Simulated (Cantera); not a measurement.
Cantera with NASA thermochemical tables; ideal gases at 1 bar, condensed phases pure. Values are per mole of reaction as written; species without (g) are pure solids or liquids, kept so even where they would boil at 1 bar.

3 Fe + 4 H2O(g) → Fe3O4 + 4 H2(g), with ΔH° = -152.5 kJ and ΔS° = -168.1 J/K at 300 K.

Problem. How far is the shortcut ΔG° ≈ ΔH°(300 K) − T·ΔS°(300 K) from the full temperature-dependent value at 898, 998, 1098, 1198, 1298, 1398, 1498 K?

Solution. 
```
T (K)  shortcut (kJ)  full (kJ)  difference (kJ)  difference in log10 K  condensed phases
-----  -------------  ---------  ---------------  ---------------------  ----------------
898             -1.6      -30.2             28.7                  -1.67   Fe(α), Fe3O4(s)
998             15.3      -22.3             37.6                  -1.97   Fe(α), Fe3O4(s)
1098            32.1      -14.4             46.4                  -2.21   Fe(α), Fe3O4(s)
1198            48.9       -6.3             55.2                  -2.41   Fe(γ), Fe3O4(s)
1298            65.7        1.5             64.1                  -2.58   Fe(γ), Fe3O4(s)
1398            82.5        9.1             73.4                  -2.74   Fe(γ), Fe3O4(s)
1498            99.3       16.4             83.0                  -2.89   Fe(γ), Fe3O4(s)
```
The shortcut ignores heat capacities and the phase changes listed.
